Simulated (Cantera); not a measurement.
Mixture: C₂H₄ : O₂ : N₂ = 1 : 5.88 : 25.3 (molar parts), at 220000 Pa, adiabatic and at constant volume. Ignition delay is the time to a rise of 400 K.

Cantera simulation using GRI-Mech 3.0 (53 species, 325 reactions); the numbers are that mechanism's predictions, not measurements. GRI-Mech 3.0 was tuned for natural gas; its chemistry of ethylene as a main component is partial and can be far from experiment.

Problem. What does this change do: constant pressure in place of constant volume?

Solution. 
```json
[
 {"quantity": "delay at 1198 K", "before": "0.463 ms", "after": "0.476 ms"},
 {"quantity": "delay at 1398 K", "before": "36.0 µs", "after": "38.9 µs"},
 {"quantity": "delay at 1598 K", "before": "14.2 µs", "after": "15.5 µs"},
 {"quantity": "delay at 1798 K", "before": "7.56 µs", "after": "8.44 µs"},
 {"quantity": "apparent activation energy between 1698 and 1898 K", "before": "74 kJ/mol", "after": "70 kJ/mol"}
]
```

Problem. What does this change do: pressure from 220000 Pa to 101000 Pa?

Solution. 
```tsv
quantity	before	after
delay at 1198 K	0.463 ms	0.368 ms
delay at 1398 K	36.0 µs	67.3 µs
delay at 1598 K	14.2 µs	29.2 µs
delay at 1798 K	7.56 µs	16.0 µs
apparent activation energy between 1698 and 1898 K	74 kJ/mol	73 kJ/mol
```
